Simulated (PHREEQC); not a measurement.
Part of a PHREEQC output (ion-association model, wateq4f.dat) (species under 1e-09 mol/kgw left out):

```
Initial solution 1.

-----------------------------Solution composition------------------------------

	Elements           Molality       Moles

	B                 1.900e-01   1.900e-01
	Cl                1.260e-01   1.260e-01
	Cu(2)             6.300e-02   6.300e-02
	F                 7.600e-01   7.600e-01

----------------------------Description of solution----------------------------

                                       pH  =   0.840      Charge balance
                                       pe  =   4.000
                        Activity of water  =   0.990
                 Ionic strength (mol/kgw)  =   3.650e-01
                       Mass of water (kg)  =   1.000e+00
                 Total alkalinity (eq/kg)  =  -7.600e-01
                       Temperature (°C)  =  25.00
                  Electrical balance (eq)  =   3.142e-09
 Percent error, 100*(Cat-|An|)/(Cat+|An|)  =   0.00
                               Iterations  =  10
                                  Total H  = 1.112322e+02
                                  Total O  = 5.552112e+01

----------------------------Distribution of species----------------------------

                                               Log       Log       Log    mole V
   Species          Molality    Activity  Molality  Activity     Gamma  cm³/mol

   H+              1.866e-01   1.447e-01    -0.729    -0.840    -0.111      0.00
   H2O             5.551e+01   9.902e-01     1.744    -0.004     0.000     18.07
B             1.900e-01
   BF4-            1.825e-01   1.136e-01    -0.739    -0.945    -0.206     (0)
   BF3OH-          3.660e-03   2.278e-03    -2.437    -2.642    -0.206     (0)
   H3BO3           3.567e-03   3.879e-03    -2.448    -2.411     0.036     (0)
   BF2(OH)2-       2.727e-04   1.697e-04    -3.564    -3.770    -0.206     (0)
   BF(OH)3-        2.079e-07   1.294e-07    -6.682    -6.888    -0.206     (0)
Cl            1.260e-01
   Cl-             1.206e-01   8.038e-02    -0.918    -1.095    -0.176     (0)
   CuCl+           5.080e-03   3.421e-03    -2.294    -2.466    -0.172     (0)
   CuCl2           1.358e-04   1.477e-04    -3.867    -3.831     0.036     (0)
   CuCl3-          6.255e-08   4.212e-08    -7.204    -7.376    -0.172     (0)
Cu(2)         6.300e-02
   Cu+2            5.775e-02   1.581e-02    -1.238    -1.801    -0.563     (0)
   CuCl+           5.080e-03   3.421e-03    -2.294    -2.466    -0.172     (0)
   CuCl2           1.358e-04   1.477e-04    -3.867    -3.831     0.036     (0)
   CuF+            3.299e-05   2.411e-05    -4.482    -4.618    -0.136     (0)
   CuCl3-          6.255e-08   4.212e-08    -7.204    -7.376    -0.172     (0)
   CuOH+           1.607e-09   1.082e-09    -8.794    -8.966    -0.172     (0)
F             7.600e-01
   BF4-            1.825e-01   1.136e-01    -0.739    -0.945    -0.206     (0)
   HF              1.671e-02   1.818e-02    -1.777    -1.740     0.036     (0)
   BF3OH-          3.660e-03   2.278e-03    -2.437    -2.642    -0.206     (0)
   H2F2            7.916e-04   8.610e-04    -3.101    -3.065     0.036     (0)
   BF2(OH)2-       2.727e-04   1.697e-04    -3.564    -3.770    -0.206     (0)
   F-              1.274e-04   8.379e-05    -3.895    -4.077    -0.182     (0)
   CuF+            3.299e-05   2.411e-05    -4.482    -4.618    -0.136     (0)
   HF2-            8.882e-06   5.844e-06    -5.051    -5.233    -0.182     (0)
   BF(OH)3-        2.079e-07   1.294e-07    -6.682    -6.888    -0.206     (0)

------------------------------Saturation indices-------------------------------

  Phase               SI** log IAP   log K(298 K,   1 atm)

  Atacamite        -9.53     -2.19    7.34  Cu2(OH)3Cl
  Cu(OH)2          -8.77     -0.13    8.64  Cu(OH)2
  CuF2             -9.33     -9.95   -0.62  CuF2
  CuF2:2H2O        -5.41     -9.96   -4.55  CuF2:2H2O
  H2(g)            -9.68    -12.83   -3.15  H2
  H2O(g)           -1.51     -0.00    1.51  H2O
  Melanothallite   -7.72     -3.99    3.73  CuCl2
  O2(g)           -63.84    -66.73   -2.89  O2
  Tenorite         -7.75     -0.13    7.62  CuO

**For a gas, SI = log10(fugacity). Fugacity = pressure * phi / 1 atm.
  For ideal gases, phi = 1.
```

Problem. What share of the B does its main species hold, and what mean charge does dissolved B carry?

Solution. BF4- holds 96 % of the B; over all its species the charge per B is -0.98.

No solid was allowed to form. Real BF4- forms and hydrolyses slowly; the run takes it at equilibrium. Rows of some solids may be left out of the saturation table. The pe isn't typed and stays at its default of 4, so the indices of metals, sulfur and redox gases mean little.
